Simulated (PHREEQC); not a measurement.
Predominance of Cu at 25 °C: total Cu 0.0002 mol/kgw, in an inert sodium salt; pH is set by adding NaOH or an inert acid, and the ionic strength runs from 0.011 to 0.46 mol/kgw over the map. No CO2 enters from the air. The second axis is log10 of total S(6) in mol/kgw; Cu is present as Cu(2), under 0.21 atm of O2. Only these solids could form: Tenorite, Brochantite, Antlerite, Chalcanthite.  Each point names the form that holds most of the Cu.

Equilibrium calculation in PHREEQC: ion-association model, wateq4f.dat.

```
log total S(6) | pH from 2 to 12 in steps of 0.62
  -0.9 | bbbbbbbcaaaaaaaaa
 -1.23 | bbbbbbbcaaaaaaaaa
 -1.57 | bbbbbbbcaaaaaaaaa
  -1.9 | bbbbbbbcaaaaaaaaa
 -2.23 | bbbbbbbaaaaaaaaaa
 -2.57 | bbbbbbbaaaaaaaaaa
  -2.9 | bbbbbbbaaaaaaaaaa
 -3.23 | bbbbbbbaaaaaaaaaa
 -3.57 | bbbbbbbaaaaaaaaaa
  -3.9 | bbbbbbbaaaaaaaaaa
 -4.23 | bbbbbbbaaaaaaaaaa
 -4.57 | bbbbbbbaaaaaaaaaa
  -4.9 | bbbbbbbaaaaaaaaaa
```

Key: a = Tenorite (solid), b = Cu+2, c = Brochantite (solid).

Phases and species missing from the database can't appear, and slow reactions may keep a real system off this map.
